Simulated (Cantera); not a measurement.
A freely propagating, adiabatic, planar premixed flame of C₂H₄ : O₂ : N₂ = 1 : 2.14 : 9.64 (molar parts), unburnt at 550 K and 0.760 atm; unity-Lewis-number transport, grid criteria slope 0.08 and curve 0.16, no radiation.

Model: GRI-Mech 3.0 (53 species, 325 reactions), integrated in Cantera. GRI-Mech 3.0 was tuned for natural gas; its chemistry of ethylene as a main component is partial and can be far from experiment. Unity Lewis numbers drop preferential diffusion, which matters most where H2 and H carry the flame. Burning velocities carry a grid error of a few per cent, more on coarse grids.

### Question
Predict: laminar burning velocity; thermal thickness; peak x(H); peak x(HCN); peak x(C₂H₆); peak x(C₂H).

### Answer
```json
{
  "laminar_burning_velocity": "124 cm/s",
  "thermal_thickness": "0.381 mm",
  "peak x(H)": "0.0174",
  "peak x(HCN)": "2.30e-5",
  "peak x(C₂H₆)": "0.000143",
  "peak x(C₂H)": "1.01e-5"
}
```
